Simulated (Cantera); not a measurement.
What does this Cantera script print?

```python
import numpy as np
import cantera as ct

gas_names = """
    CL N2O BOCL NO B2O2 O2
""".split()
cond_names = """
    B(b) B(L) BN(s)
""".split()


# ... load() reads the species with a 1 bar reference pressure and builds the phases ...
species = {s.name: s for s in load("nasa_gas.yaml", gas_names) + load("nasa_condensed.yaml", cond_names)}
# Each term lists the table entries of one substance; the one whose range holds T is used.
reactions = {
    'Cl(g) + 3 B + N2O(g) = 2 BN + BOCl(g)':
        [(-1, ['CL']), (-3, ['B(b)', 'B(L)']), (-1, ['N2O']), (2, ['BN(s)']), (1, ['BOCL'])],
    '2 NO(g) + B2O2(g) = 2 BN + 2 O2(g)':
        [(-2, ['NO']), (-1, ['B2O2']), (2, ['BN(s)']), (2, ['O2'])],
}


def pick(names, T):
    return next(species[n] for n in names if species[n].thermo.min_temp <= T <= species[n].thermo.max_temp)


results = []
for label, terms in reactions.items():
    print(label)
    print("     T/K   dH/kJ  dS/(J/K)   dG/kJ   log10 K")
    for T in [748, 773, 798, 823, 848]:
        used = [(nu, pick(names, T)) for nu, names in terms]
        dH = sum(nu * s.thermo.h(T) for nu, s in used) / 1e6
        dS = sum(nu * s.thermo.s(T) for nu, s in used) / 1e3
        dG = dH - T * dS / 1e3
        logK = -dG * 1e6 / (ct.gas_constant * T * np.log(10))
        results.append((label, T, dH, dS, dG, logK, [s.name for _, s in used]))
        print(f"{T:8g} {dH:8.1f} {dS:8.1f} {dG:8.1f} {logK:8.2f}")
```

It prints:

```
Cl(g) + 3 B + N2O(g) = 2 BN + BOCl(g)
     T/K   dH/kJ  dS/(J/K)   dG/kJ   log10 K
     748  -1025.6   -145.2   -917.0    64.04
     773  -1025.8   -145.5   -913.4    61.72
     798  -1026.1   -145.7   -909.7    59.55
     823  -1026.3   -146.0   -906.1    57.51
     848  -1026.4   -146.2   -902.4    55.59
2 NO(g) + B2O2(g) = 2 BN + 2 O2(g)
     T/K   dH/kJ  dS/(J/K)   dG/kJ   log10 K
     748   -229.7   -228.9    -58.5     4.08
     773   -229.5   -228.7    -52.7     3.56
     798   -229.3   -228.4    -47.0     3.08
     823   -229.1   -228.2    -41.3     2.62
     848   -228.9   -227.9    -35.6     2.19
```

Standard-state values (1 bar) from the NASA 1993 polynomials, evaluated with Cantera. The tables' values for BOCl are old estimates. Condensed species are held in their standard states even where they would react or evaporate.
